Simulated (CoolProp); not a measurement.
The fluid at 298.15 K and 0.494 MPa is compressed adiabatically to 2.72 MPa with isentropic efficiency 1. The same conditions are run with several fluids, on thermodynamics alone (safety and materials aside).

Model: reference Helmholtz-energy equation of state of each fluid (C3F8 (R218): Lemmon 2006; CF4 (R14): Platzer 1990; CHF3 (R23): Penoncello 2003; propane: Lemmon 2009; hydrogen sulfide: Lemmon 2006), in CoolProp. The equations of Platzer and Polt are older, rougher fits.

Task: Rank C3F8 (R218), CF4 (R14), CHF3 (R23), propane, hydrogen sulfide by work (kJ/kg), highest first.

Result: hydrogen sulfide (147), propane (90.2), CHF3 (R23) (65.7), CF4 (R14) (52.6), C3F8 (R218) (17.6)

```csv
fluid,final temperature (K),final phase,final density (kg/m³)
C3F8 (R218),351.7,supercritical,358
CF4 (R14),375.3,gas,79.5
CHF3 (R23),392.7,gas,63.2
propane,372.6,gas,52.2
hydrogen sulfide,452.1,gas,26.1
```
